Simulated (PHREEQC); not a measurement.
Predominance of Ag at 25 °C: total Ag 1e-06 mol/kgw, in an inert sodium salt; pH is set by adding NaOH or an inert acid, and the ionic strength runs from 0.010 to 0.15 mol/kgw over the map. No CO2 enters from the air. The second axis is pe, inside the stability field of water, with full redox equilibrium. Only these solids could form: Ag2O, AgMetal.  Each point names the form that holds most of the Ag.

The numbers come from PHREEQC with the ion-association model, wateq4f.dat.

Problem. Which form predominates at each of these points? (1) pH 9, pe 10 (Eh 0.59 V); (2) pH 7, pe 10 (Eh 0.59 V); (3) pH 3, pe 6 (Eh 0.35 V); (4) pH 7, pe 5 (Eh 0.30 V).

Solution. (1) Ag+; (2) Ag+; (3) AgMetal (solid); (4) AgMetal (solid).

Phases and species missing from the database can't appear, and slow reactions may keep a real system off this map.
